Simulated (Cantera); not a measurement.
## Stirred combustor or abatement burner

A perfectly stirred reactor is fed with C₂H₆ : O₂ : N₂ = 1 : 2.19 : 8.22 (molar parts), at 9.87 atm; it is adiabatic with a 650 K inlet, and is followed from long to short residence time, starting on the burning branch (τ in s: 0.073, 0.033, 0.015, 0.0069, 0.0031, 0.0014, 0.00064, 0.00029, 0.00013, 6.1e-05, 2.8e-05).

Model: GRI-Mech 3.0 (53 species, 325 reactions), integrated in Cantera.

```csv
τ (s),T (K),x C₂H₆,x O₂,x HCN,x CH₄,x H₂,x NO,x NO₂
0.073,2152,2.80e-7,2.88e-5,1.29e-5,0.000302,0.0833,4.66e-5,2.37e-10
0.033,2153,6.42e-7,6.15e-5,2.83e-5,0.000573,0.0823,5.92e-5,3.47e-10
0.015,2155,1.46e-6,0.000129,5.43e-5,0.00100,0.0804,6.89e-5,5.08e-10
0.0069,2157,3.26e-6,0.000263,8.60e-5,0.00159,0.0776,7.23e-5,7.38e-10
0.0031,2159,7.27e-6,0.000535,0.000114,0.00230,0.0737,6.86e-5,1.08e-9
0.0014,2158,1.58e-5,0.00105,0.000129,0.00305,0.0693,6.05e-5,1.57e-9
0.00064,2152,3.35e-5,0.00198,0.000131,0.00375,0.0649,5.06e-5,2.27e-9
0.00029,2135,7.27e-5,0.00366,0.000119,0.00440,0.0610,3.94e-5,3.26e-9
0.00013,2101,0.000169,0.00684,8.99e-5,0.00512,0.0574,2.62e-5,4.50e-9
6.1e-5,2029,0.000451,0.0135,4.45e-5,0.00635,0.0540,1.14e-5,5.24e-9
2.8e-5,650,0.0876,0.192,<1e-12,<1e-12,<1e-12,<1e-12,<1e-12
```
x: mole fraction; the columns are a selection and need not sum to one.
